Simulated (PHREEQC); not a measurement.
Predominance of As at 40 °C: total As 2e-05 mol/kgw, in an inert sodium salt; pH is set by adding NaOH or an inert acid, and the ionic strength runs from 0.10 to 0.56 mol/kgw over the map. No CO2 enters from the air. The second axis is pe, inside the stability field of water, with full redox equilibrium. Only these solids could form: Arsenolite, As_native.  Each point names the form that holds most of the As.

Computed with PHREEQC (ion-association model, wateq4f.dat).

Problem. At pe = -8.5, how does the predominant form change with pH (grid from 9 to 13, step 1)?

Solution. As_native (solid) at pH 9 to 10; H2AsO3- at pH 11; AsO4-3 at pH 12 to 13.

Problem. At pe = -2.5, how does the predominant form change with pH (grid from 3 to 13, step 1)?

Solution. As_native (solid) at pH 3 to 4; H3AsO3 (aq) at pH 5 to 8; HAsO4-2 at pH 9 to 10; AsO4-3 at pH 11 to 13.

Phases and species missing from the database can't appear, and slow reactions may keep a real system off this map. Away from 25 °C the constants follow the database's enthalpies or fits; those with neither stay at their 25 °C values.
